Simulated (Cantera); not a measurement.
Feed: 1 mol FeS, a varied amount of SO3, 0.59 mol N2, equilibrated at 32.0 mbar.

These are equilibrium values from Cantera (NASA tables, ideal gas, pure condensed phases), not measurements of a reactor. Candidate condensed phases: Fe, FeO, FeS, FeSO4, FeS2, Fe2O3, Fe2(SO4)3, Fe3O4, S; 19 gas species. Metal and sulfide melt together well below either melting point, which pure phases cannot show. Mutual solubility and eutectic melting of coexisting phases are not modelled. The tables' stoichiometric FeO is somewhat more stable than real wüstite, so its field is too wide. FeO, FeS: taken at fixed stoichiometry. Equilibrium is a limit: real reactors are often held back by kinetics, nucleation or transport.

Q: What condenses at these points (T in °C, n(SO3) in mol): (1077, 2); (927, 3); (1127, 3); (977, 1.3); (1027, 2.4); (877, 3); (1027, 1.3); (827, 1.1)?

A: 
| T (°C) | n(SO3) in mol | condensed phases | Fe condensed (%) |
|---|---|---|---|
| 1077 | 2 | FeO | 100.0 |
| 927 | 3 | Fe3O4 | 100.0 |
| 1127 | 3 | FeO + Fe3O4 | 100.0 |
| 977 | 1.3 | FeS + Fe3O4 | 100.0 |
| 1027 | 2.4 | Fe3O4 | 100.0 |
| 877 | 3 | Fe3O4 | 100.0 |
| 1027 | 1.3 | FeO + FeS | 100.0 |
| 827 | 1.1 | FeS + Fe3O4 | 100.0 |
